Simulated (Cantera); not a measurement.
A Cantera script and its output.

```python
import numpy as np
import cantera as ct

gas = ct.Solution("gri30.yaml")
gas.TPX = 1175, 70000, {'C2H4': 0.0022, 'O2': 0.0085, 'N2': 1}
reactor = ct.IdealGasConstPressureReactor(gas, energy="off", clone=False)
net = ct.ReactorNet([reactor])
net.rtol, net.atol = 1e-08, 1e-18
show = ['C2H4', 'O2', 'CO', 'C2H2', 'CH4', 'H', 'HCO']
times = np.geomspace(1e-06, 100, 14)

steps = ct.SolutionArray(gas, extra=["t"])
rows = []
print(f"{'t/s':>10s}{'T/K':>9s}{'P/Pa':>11s}" + "".join(f"{s:>11s}" for s in show))
for t in times:
    while net.time < t:
        t_next = net.step()
        steps.append(gas.state, t=t_next)
    rows.append([np.interp(t, steps.t, y) for y in (steps.T, steps.P, *steps(*show).X.T)])
    print(f"{t:10.3e}{rows[-1][0]:9.1f}{rows[-1][1]:11.4g}" + "".join(f"{x:11.3e}" for x in rows[-1][2:]))
rate = np.gradient(steps.T, steps.t)
print("integrator steps:", len(steps.t))
if steps.T.max() > steps.T[0] + 200:
    print(f"time of steepest temperature rise: {steps.t[rate.argmax()]:.4e} s")
gas.TPX = 1175, 70000, {'C2H4': 0.0022, 'O2': 0.0085, 'N2': 1}
gas.equilibrate("TP")
print(f"equilibrium (TP): T = {gas.T:.1f} K  " + "  ".join(f"{s} {gas[s].X[0]:.3e}" for s in show))
```

It prints:

```
       t/s      T/K       P/Pa       C2H4         O2         CO       C2H2        CH4          H        HCO
 1.000e-06   1175.0      7e+04  2.177e-03  8.410e-03  3.223e-17  1.220e-11  1.029e-22  1.937e-15  5.467e-17
 4.125e-06   1175.0      7e+04  2.177e-03  8.410e-03  9.418e-16  5.033e-11  1.845e-20  9.283e-15  3.307e-16
 1.701e-05   1175.0      7e+04  2.177e-03  8.410e-03  1.372e-14  2.076e-10  2.641e-18  5.148e-14  9.384e-16
 7.017e-05   1175.0      7e+04  2.177e-03  8.410e-03  1.604e-13  8.563e-10  2.070e-16  2.678e-13  2.931e-15
 2.894e-04   1175.0      7e+04  2.177e-03  8.410e-03  4.181e-12  3.533e-09  2.066e-14  2.942e-12  2.901e-14
 1.194e-03   1175.0      7e+04  2.177e-03  8.410e-03  6.480e-09  1.561e-08  5.359e-11  3.479e-09  3.400e-11
 4.924e-03   1175.0      7e+04  1.427e-04  4.969e-03  3.218e-03  4.987e-05  1.487e-04  9.011e-05  2.796e-07
 2.031e-02   1175.0      7e+04  9.277e-20  2.349e-03  9.135e-04  9.998e-21  1.858e-16  6.786e-05  2.728e-10
 8.377e-02   1175.0      7e+04  1.011e-23  1.929e-03  1.016e-04  4.224e-24  1.496e-20  3.003e-06  1.479e-12
 3.455e-01   1175.0      7e+04 -9.553e-29  1.882e-03  7.007e-06 -3.145e-28  1.788e-20  6.508e-08  2.256e-15
 1.425e+00   1175.0      7e+04  9.898e-28  1.879e-03  3.305e-07  7.022e-28 -6.628e-19  1.335e-09  2.236e-18
 5.878e+00   1175.0      7e+04  2.594e-27  1.879e-03  1.275e-08  7.154e-27 -1.187e-18  6.990e-11  4.721e-21
 2.424e+01   1175.0      7e+04 -8.566e-29  1.880e-03  2.416e-09  2.746e-27  7.710e-20  1.200e-11  1.574e-22
 1.000e+02   1175.0      7e+04 -1.720e-35  1.880e-03  1.163e-09  1.423e-29 -4.517e-24  4.465e-12  3.025e-23
integrator steps: 2527
equilibrium (TP): T = 1175.0 K  C2H4 2.175e-59  O2 1.871e-03  CO 1.158e-09  C2H2 1.915e-51  CH4 6.246e-38  H 4.437e-12  HCO 2.995e-23
```

Cantera simulation using GRI-Mech 3.0 (53 species, 325 reactions); the numbers are that mechanism's predictions, not measurements. GRI-Mech 3.0 was tuned for natural gas; its chemistry of ethylene as a main component is partial and can be far from experiment.
